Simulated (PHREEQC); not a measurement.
**Acid mine or pickling water**

A made-up water analysis in mmol/kgw, 50 °C, pH 2.54, pe 12.9: Na 2.95; K 0.157; Ca 0.835; Mg 1.04; Cl 1.72; S(6) 5.6; Sr 0.00306; Zn 0.00135; Ba 0.02.

Cl is adjusted to close the charge balance.
Valence states are taken as typed.

All values are PHREEQC results (ion-association model, phreeqc.dat), not measurements.

No solid was allowed to form.

**Question.** Estimate the ionic strength, specific conductance.

**Answer.** ionic strength 0.0139 mol/kgw; specific conductance 3050 µS/cm.

**Question.** In which forms is S present?

**Answer.** SO4-2 65 %, HSO4- 23 %, MgSO4 6.9 %, CaSO4 3.4 %, NaSO4- 0.7 % of the S.

Saturation is exceeded, for instance for Barite; the values hold only as long as no solid forms. Species that the database lacks are ignored. Constants without temperature data keep their 25 °C values here.
